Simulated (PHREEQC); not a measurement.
# Ultrapure water in contact with air or piping: speciation

A made-up water analysis in mmol/kgw, 25 °C, pH 5.9, pe 0.9:

| constituent | mmol/kgw |
|---|---|
| Na | 0.00986 |
| K | 0.0062 |
| Ca | 0.00556 |
| Mg | 0.00222 |
| Cl | 0.0123 |
| S(6) | 0.00609 |
| Alkalinity (meq/kgw) | 0.00735 |
| Zn | 0.0004 |
| Si | 2.39e-05 |
| Br | 3.29e-05 |

Valence states are taken as typed.

Equilibrium calculation in PHREEQC: ion-association model, wateq4f.dat.

**Question.** Give the saturation index SI = log(IAP/K) of Quartz (SiO2), Zincite(c) (ZnO), before anything precipitates. Which could form?

**Answer.** Quartz -3.64; Zincite(c) -5.75. All of them are undersaturated. (pH 5.90.)
